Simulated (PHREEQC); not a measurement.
A solution holds 2.6 mmol/kgw Cu(NO3)2, 0.17 mmol/kgw H2SO4 and 0.36 mmol/kgw NaCl, at 25 °C. Closed to the air; pH follows from the charge balance.

Equilibrium calculation in PHREEQC: ion-association model, wateq4f.dat.

Give the saturation index SI = log(IAP/K) of Atacamite (Cu2(OH)3Cl), Chalcanthite (CuSO4:5H2O), Tenorite (CuO), Cu(OH)2 (Cu(OH)2), before anything precipitates. Which could form?

Atacamite -5.80; Chalcanthite -4.15; Tenorite -3.35; Cu(OH)2 -4.37. All of them are undersaturated. (pH 3.51.)
